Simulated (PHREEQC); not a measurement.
PHREEQC input (Pitzer model, pitzer.dat):

```
SOLUTION 1
  temp 20
  units mol/kgw
  pH 7 charge
  B 0.011
  C(4) 1 CO2(g) -3.4
END
```

Output (species under 1e-08 mol/kgw left out):

```
Initial solution 1.

-----------------------------Solution composition------------------------------

	Elements           Molality       Moles

	B                 1.100e-02   1.100e-02
	C(4)              1.743e-05   1.743e-05  Equilibrium with CO2(g)

----------------------------Description of solution----------------------------

                                       pH  =   5.442      Charge balance
                                       pe  =   4.000
    Specific Conductance (µS/cm,  20°C)  = 1
                        Density (g/cm³)  =   0.99846
                               Volume (L)  =   1.00223
                        Activity of water  =   1.000
                 Ionic strength (mol/kgw)  =   3.616e-06
                       Mass of water (kg)  =   1.000e+00
                 Total alkalinity (eq/kg)  =   1.586e-16
                       Total CO2 (mol/kg)  =   1.743e-05
                       Temperature (°C)  =  20.00
                  Electrical balance (eq)  =  -1.586e-16
 Percent error, 100*(Cat-|An|)/(Cat+|An|)  =  -0.00
                               Iterations  =  20
                         Gamma iterations  =   2
                      Osmotic coefficient  =   1.00000
                         Density of water  =   0.99820
                                  Total H  = 1.110454e+02
                                  Total O  = 5.553926e+01

----------------------------Distribution of species----------------------------

                                                    MacInnes  MacInnes
                                MacInnes       Log       Log       Log    mole V
   Species          Molality    Activity  Molality  Activity     Gamma  cm³/mol

   H+              3.616e-06   3.615e-06    -5.442    -5.442    -0.000      0.00
   H2O             5.551e+01   9.998e-01     1.744    -0.000     0.000     18.05
B             1.100e-02
   B(OH)3          1.100e-02   1.100e-02    -1.959    -1.959    -0.000     38.83
   B(OH)4-         1.762e-06   1.754e-06    -5.754    -5.756    -0.002     (0)
   B3O3(OH)4-      1.101e-08   1.092e-08    -7.958    -7.962    -0.004     (0)
C(4)          1.743e-05
   CO2             1.559e-05   1.559e-05    -4.807    -4.807    -0.000     34.19
   HCO3-           1.841e-06   1.833e-06    -5.735    -5.737    -0.002     24.31

------------------------------Saturation indices-------------------------------

  Phase               SI** log IAP   log K(293 K,   1 atm)

  Boric_acid,s     -1.93     -1.96   -0.03  B(OH)3
  CO2(g)           -3.40     -4.81   -1.41  CO2	 Pressure   0.0 atm, phi 1.000
  H2O(g)           -1.63     -0.00    1.63  H2O

**For a gas, SI = log10(fugacity). Fugacity = pressure * phi / 1 atm.
  For ideal gases, phi = 1.
```

No solid was allowed to form. Rows of some solids may be left out of the saturation table. The pe isn't typed and stays at its default of 4, so the indices of metals, sulfur and redox gases mean little. The printed conductance leaves out ions that have no diffusion coefficient in the database.
